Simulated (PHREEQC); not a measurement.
PHREEQC input (ion-association model, phreeqc.dat):

```
SOLUTION 1
  temp 20
  pressure 500
  units mol/kgw
  pH 7 charge
  P 0.067
  S(6) 0.098
END
```

Output (species under 1e-08 mol/kgw left out):

```
Initial solution 1.

-----------------------------Solution composition------------------------------

	Elements           Molality       Moles

	P                 6.700e-02   6.700e-02
	S(6)              9.800e-02   9.800e-02

----------------------------Description of solution----------------------------

                                       pH  =   0.963      Charge balance
                                       pe  =   4.000
    Specific Conductance (µS/cm,  20°C)  = 39423
                        Density (g/cm³)  =   1.03042
                               Volume (L)  =   0.98618
                        Activity of water  =   0.995
                 Ionic strength (mol/kgw)  =   1.635e-01
                       Mass of water (kg)  =   1.000e+00
                 Total alkalinity (eq/kg)  =  -2.630e-01
                       Temperature (°C)  =  20.00
                           Pressure (atm)  = 500.00
                  Electrical balance (eq)  =  -1.792e-14
 Percent error, 100*(Cat-|An|)/(Cat+|An|)  =  -0.00
                               Iterations  =  10
                                  Total H  = 1.114094e+02
                                  Total O  = 5.616622e+01

----------------------------Distribution of species----------------------------

                                               Log       Log       Log    mole V
   Species          Molality    Activity  Molality  Activity     Gamma  cm³/mol

   H+              1.342e-01   1.088e-01    -0.872    -0.963    -0.091      0.00
   H2O             5.551e+01   9.949e-01     1.744    -0.002     0.000     17.66
P             6.700e-02
   H3PO4           6.007e-02   6.238e-02    -1.221    -1.205     0.016     45.19
   H2PO4-          6.928e-03   5.298e-03    -2.159    -2.276    -0.117     33.27
   HPO4-2          1.447e-08   4.783e-09    -7.839    -8.320    -0.481      9.78
S(6)          9.800e-02
   HSO4-           6.871e-02   5.235e-02    -1.163    -1.281    -0.118     39.35
   SO4-2           2.929e-02   9.534e-03    -1.533    -2.021    -0.487     12.90

------------------------------Saturation indices-------------------------------

  Phase               SI** log IAP   log K(293 K, 500 atm)

  H2(g)            -9.97    -13.31   -3.34  H2
  H2O(g)           -1.48     -0.00    1.47  H2O
  O2(g)           -64.74    -67.86   -3.12  O2

**For a gas, SI = log10(fugacity). Fugacity = pressure * phi / 1 atm.
  For ideal gases, phi = 1.
```

This is a speciation only: nothing precipitates in the calculation. Under pressure, the constants of complexes without a molar volume in the database are unreliable. Rows of some solids may be left out of the saturation table. The pe isn't typed and stays at its default of 4, so the indices of metals, sulfur and redox gases mean little. Solids without a molar volume get a wrong pressure term in the table.
